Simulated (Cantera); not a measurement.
Cantera run:

```python
import numpy as np
import cantera as ct

gas_names = """
    O2 H2O
""".split()
cond_names = """
    Ba(L) BaO(s) BaO2H2(L)
""".split()


# ... load() reads the species with a 1 bar reference pressure and builds the phases ...
species = {s.name: s for s in load("nasa_gas.yaml", gas_names) + load("nasa_condensed.yaml", cond_names)}
T = 1300
g = {n: (s.thermo.h(T) - T * s.thermo.s(T)) / (ct.gas_constant * T * np.log(10)) for n, s in species.items()}
valid = cond_names  # the entries whose range holds T


def stable(la, lb):
    # potentials (over RT ln 10) of the two non-metals from log10 p(O2) and log10 p(H2O) in bar
    mu = {}
    mu["O"] = (g["O2"] + la) / 2
    mu["H"] = (g["H2O"] + lb - 1 * mu["O"]) / 2
    cost = {}
    for n in valid:
        c = species[n].composition
        cost[n] = (g[n] - sum(c.get(e, 0) * m for e, m in mu.items())) / c["Ba"]
    return min(cost, key=cost.get)


results = []
for lb in [0, -1.6, -3.3, -4.9, -6.5, -8.2, -9.8, -11.5, -13.1, -14.7, -16.4, -18]:
    row = [stable(la, lb) for la in [-27, -25.6, -24.2, -22.8, -21.4, -20, -18.6, -17.2, -15.8, -14.4, -13, -11.6, -10.2, -8.8, -7.4, -6, -4.6, -3.2, -1.8, -0.4, 1]]
    results.append(row)
    print(f"{lb:6.1f}  " + " ".join(f"{valid.index(n):x}" for n in row))
print("key: " + ", ".join(f"{i:x} {n}" for i, n in enumerate(valid)))
```

Output:

```
   0.0  2 2 2 2 2 2 2 2 2 2 2 2 2 2 2 2 2 2 2 2 2
  -1.6  1 1 1 1 1 1 1 1 1 1 1 1 1 1 1 1 1 1 1 1 1
  -3.3  1 1 1 1 1 1 1 1 1 1 1 1 1 1 1 1 1 1 1 1 1
  -4.9  1 1 1 1 1 1 1 1 1 1 1 1 1 1 1 1 1 1 1 1 1
  -6.5  1 1 1 1 1 1 1 1 1 1 1 1 1 1 1 1 1 1 1 1 1
  -8.2  1 1 1 1 1 1 1 1 1 1 1 1 1 1 1 1 1 1 1 1 1
  -9.8  1 1 1 1 1 1 1 1 1 1 1 1 1 1 1 1 1 1 1 1 1
 -11.5  1 1 1 1 1 1 1 1 1 1 1 1 1 1 1 1 1 1 1 1 1
 -13.1  1 1 1 1 1 1 1 1 1 1 1 1 1 1 1 1 1 1 1 1 1
 -14.7  1 1 1 1 1 1 1 1 1 1 1 1 1 1 1 1 1 1 1 1 1
 -16.4  1 1 1 1 1 1 1 1 1 1 1 1 1 1 1 1 1 1 1 1 1
 -18.0  1 1 1 1 1 1 1 1 1 1 1 1 1 1 1 1 1 1 1 1 1
key: 0 Ba(L), 1 BaO(s), 2 BaO2H2(L)
```

Cantera with NASA thermochemical tables; ideal gases at 1 bar, condensed phases pure. Not in the tables: the peroxide. Part of the grid cannot be reached: there another gas would pass 10 bar, or a non-metal would condense.
